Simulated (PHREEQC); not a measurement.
Part of a PHREEQC output (ion-association model, phreeqc.dat) (species under 1e-09 mol/kgw left out):

```
Initial solution 1.

-----------------------------Solution composition------------------------------

	Elements           Molality       Moles

	Mg                1.500e-02   1.500e-02
	Na                1.200e-01   1.200e-01
	S(6)              7.500e-02   7.500e-02

----------------------------Description of solution----------------------------

                                       pH  =   7.073      Charge balance
                                       pe  =   4.000
    Specific Conductance (µS/cm,  25°C)  = 10743
                        Density (g/cm³)  =   1.00645
                               Volume (L)  =   1.00385
                        Activity of water  =   0.997
                 Ionic strength (mol/kgw)  =   1.867e-01
                       Mass of water (kg)  =   1.000e+00
                 Total alkalinity (eq/kg)  =   4.757e-16
                       Temperature (°C)  =  25.00
                  Electrical balance (eq)  =   4.823e-11
 Percent error, 100*(Cat-|An|)/(Cat+|An|)  =   0.00
                               Iterations  =   6
                                  Total H  = 1.110124e+02
                                  Total O  = 5.580622e+01

----------------------------Distribution of species----------------------------

                                               Log       Log       Log    mole V
   Species          Molality    Activity  Molality  Activity     Gamma  cm³/mol

   OH-             1.677e-07   1.195e-07    -6.775    -6.923    -0.147     -3.53
   H+              1.055e-07   8.443e-08    -6.977    -7.073    -0.097      0.00
   H2O             5.551e+01   9.967e-01     1.744    -0.001     0.000     18.07
Mg            1.500e-02
   MgSO4           8.580e-03   8.957e-03    -2.066    -2.048     0.019      5.84
   Mg+2            6.420e-03   2.238e-03    -2.192    -2.650    -0.458    -20.94
   MgOH+           1.249e-07   9.591e-08    -6.904    -7.018    -0.115     (0)
Na            1.200e-01
   Na+             1.105e-01   8.303e-02    -0.957    -1.081    -0.124     -0.95
   NaSO4-          9.471e-03   7.106e-03    -2.024    -2.148    -0.125     17.41
S(6)          7.500e-02
   SO4-2           5.695e-02   1.708e-02    -1.245    -1.768    -0.523     16.02
   NaSO4-          9.471e-03   7.106e-03    -2.024    -2.148    -0.125     17.41
   MgSO4           8.580e-03   8.957e-03    -2.066    -2.048     0.019      5.84
   HSO4-           1.871e-07   1.402e-07    -6.728    -6.853    -0.125     40.64

------------------------------Saturation indices-------------------------------

  Phase               SI** log IAP   log K(298 K,   1 atm)

  H2(g)           -22.20    -25.30   -3.10  H2
  H2O(g)           -1.50     -0.00    1.50  H2O
  O2(g)           -38.90    -41.79   -2.89  O2

**For a gas, SI = log10(fugacity). Fugacity = pressure * phi / 1 atm.
  For ideal gases, phi = 1.
```

Problem. What share of the Mg does its main species hold, and what mean charge does dissolved Mg carry?

Solution. MgSO4 holds 57 % of the Mg; over all its species the charge per Mg is 0.86.

Precipitation was switched off in this run. Rows of some solids may be left out of the saturation table. The pe isn't typed and stays at its default of 4, so the indices of metals, sulfur and redox gases mean little.
